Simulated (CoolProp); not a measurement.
A single-stage vapour-compression cycle with the fluid: evaporating at 262.15 K (dew point), condensing at 301.15 K (bubble point), superheat 5 K, subcooling 0 K, compressor efficiency 0.85, no pressure losses. The same conditions are run with several fluids, on thermodynamics alone (safety and materials aside).

Values from CoolProp's reference Helmholtz-energy equation of state of each fluid (C3F8 (R218): Lemmon 2006; R1233zd(E): Akasaka 2022; R115: Lemmon 2016; R1123: Akasaka 2020; propylene: Lemmon 2013; ammonia: Gao 2020).

```
fluid        cooling COP  pressure ratio  discharge temperature (K)  refrigerating effect (kJ/kg)  volumetric capacity (kJ/m³)
-----------  -----------  --------------  -------------------------  ----------------------------  ---------------------------
C3F8 (R218)         3.90             [?]                      301.2                          55.8                          [?]
R1233zd(E)          4.98            4.95                      313.8                           [?]                          290
R115                4.30            3.18                      303.2                          76.3                         1780
R1123               4.21            2.95                      320.4                           128                         4240
propylene           4.67            3.00                      321.1                           303                         2620
ammonia             4.81            3.94                      379.5                          1130                         2540
```

Problem. Complete the blanks.

Solution. 
- C3F8 (R218), pressure ratio: 3.30
- C3F8 (R218), volumetric capacity (kJ/m³): 1490
- R1233zd(E), refrigerating effect (kJ/kg): 166

The compression ends wet for: C3F8 (R218).
